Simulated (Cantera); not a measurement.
Predominance diagram of Mg at 1000 K against the partial pressures of O2 and Cl2 (log10, bar). Cantera with NASA thermochemical tables; ideal gases at 1 bar, condensed phases pure. Candidates: Mg(l), MgCl2(l), MgO(s). Only these pure phases compete in this equilibrium. Not in the tables: oxide halides.

```
log p(Cl2) \ log p(O2)
        columns: -29, -27.6, -26.3, -24.9, -23.5, -22.2, -20.8, -19.5, -18.1, -16.7, -15.4, -14, -12.6, -11.3, -9.9, -8.5, -7.2, -5.8, -4.5, -3.1, -1.7, -0.4, 1
      1  A A A A A A A A A A A A A A A A A A A A A A B
   -2.1  A A A A A A A A A A A A A A A A A A B B B B B
   -5.2  A A A A A A A A A A A A A B B B B B B B B B B
   -8.3  A A A A A A A A A B B B B B B B B B B B B B B
  -11.4  A A A A B B B B B B B B B B B B B B B B B B B
  -14.6  B B B B B B B B B B B B B B B B B B B B B B B
  -17.7  B B B B B B B B B B B B B B B B B B B B B B B
  -20.8  B B B B B B B B B B B B B B B B B B B B B B B
  -23.9  B B B B B B B B B B B B B B B B B B B B B B B
    -27  B B B B B B B B B B B B B B B B B B B B B B B
```

A: MgCl2(l); B: MgO(s).
